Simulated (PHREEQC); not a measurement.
PHREEQC input (ion-association model, phreeqc.dat):

```
SOLUTION 1
  temp 25
  units mmol/kgw
  pH 7 charge
  F 33
  Cl 0.42
  K 0.42
END
```

Output (species under 1e-10 mol/kgw left out):

```
Initial solution 1.

-----------------------------Solution composition------------------------------

	Elements           Molality       Moles

	Cl                4.200e-04   4.200e-04
	F                 3.300e-02   3.300e-02
	K                 4.200e-04   4.200e-04

----------------------------Description of solution----------------------------

                                       pH  =   2.343      Charge balance
                                       pe  =   4.000
    Specific Conductance (µS/cm,  25°C)  = 1902
                        Density (g/cm³)  =   0.99737
                               Volume (L)  =   1.00333
                        Activity of water  =   0.999
                 Ionic strength (mol/kgw)  =   5.290e-03
                       Mass of water (kg)  =   1.000e+00
                 Total alkalinity (eq/kg)  =  -3.300e-02
                       Temperature (°C)  =  25.00
                  Electrical balance (eq)  =  -3.676e-15
 Percent error, 100*(Cat-|An|)/(Cat+|An|)  =  -0.00
                               Iterations  =   8
                                  Total H  = 1.110454e+02
                                  Total O  = 5.550622e+01

----------------------------Distribution of species----------------------------

                                               Log       Log       Log    mole V
   Species          Molality    Activity  Molality  Activity     Gamma  cm³/mol

   H+              4.870e-03   4.539e-03    -2.313    -2.343    -0.031      0.00
   H2O             5.551e+01   9.993e-01     1.744    -0.000     0.000     18.07
Cl            4.200e-04
   Cl-             4.200e-04   3.883e-04    -3.377    -3.411    -0.034     18.11
F             3.300e-02
   HF              2.766e-02   2.770e-02    -1.558    -1.558     0.001     12.50
   F-              4.402e-03   4.069e-03    -2.356    -2.391    -0.034     -1.28
   HF2-            4.673e-04   4.324e-04    -3.330    -3.364    -0.034     22.10
K             4.200e-04
   K+              4.200e-04   3.882e-04    -3.377    -3.411    -0.034      9.04

------------------------------Saturation indices-------------------------------

  Phase               SI** log IAP   log K(298 K,   1 atm)

  H2(g)           -12.73    -15.84   -3.10  H2
  H2O(g)           -1.50     -0.00    1.50  H2O
  O2(g)           -57.82    -60.71   -2.89  O2
  Sylvite          -7.72     -6.82    0.90  KCl

**For a gas, SI = log10(fugacity). Fugacity = pressure * phi / 1 atm.
  For ideal gases, phi = 1.
```

No solid was allowed to form. Rows of some solids may be left out of the saturation table. The pe isn't typed and stays at its default of 4, so the indices of metals, sulfur and redox gases mean little. The printed conductance leaves out ions that have no diffusion coefficient in the database.
